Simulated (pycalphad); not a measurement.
Source of the numbers: pycalphad with the COST 507 light-alloy database (1999); pressure 1 atm. The database dates from 1999; later assessments differ in places, in temperatures and in the compounds included.

Task: How does the equilibrium phase assembly of Al-6.37Si-0.4645C (wt.%) change on cooling from 1577 °C to 227 °C?

Result: 
```csv
T (°C),phases above,phases below
1086.2,AL4C3 + liquid,AL4C3 + AL8SIC7 + liquid
1077.3,AL4C3 + AL8SIC7 + liquid,AL8SIC7 + liquid
621.0,AL8SIC7 + liquid,AL8SIC7 + fcc + liquid
604.5,AL8SIC7 + fcc + liquid,AL4SIC4 + fcc + liquid
577.0,AL4SIC4 + fcc + liquid,AL4SIC4 + diamond (Si) + fcc
425 ± 1,AL4SIC4 + diamond (Si) + fcc,AL8SIC7 + diamond (Si) + fcc
```
Changes were sought between steps of 25 K, so a narrower field can be missed. At the top of the range, 1577 °C, the alloy is not yet fully liquid: it holds liquid + AL4C3.

Database names, with the compositions (at.%) that they take in these runs: AL4C3: Al 57 C 43; AL8SIC7: Al 50 C 44 Si 6; AL4SIC4: Al 44 C 44 Si 11.
